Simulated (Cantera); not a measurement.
**Reactions in the system B-H-O**

Source: NASA polynomial tables (part measured, part estimated), evaluated in Cantera. Values are per mole of reaction as written; species without (g) are pure solids or liquids, kept so even where they would boil at 1 bar.

2 B + H2O2(g) → B2O2(g) + H2(g)

```
T (K)  ΔH° (kJ)  ΔS° (J/K)  ΔG° (kJ)  log10 K
-----  --------  ---------  --------  -------
300      -319.7      127.2    -357.9    62.31
1400     -319.2      133.6    -506.3    18.89
1550     -320.6      132.6    -526.2    17.73
1700     -322.3      131.6    -546.1    16.78
1850     -324.1      130.6    -565.7    15.97
2000     -326.2      129.5    -585.2    15.28
```
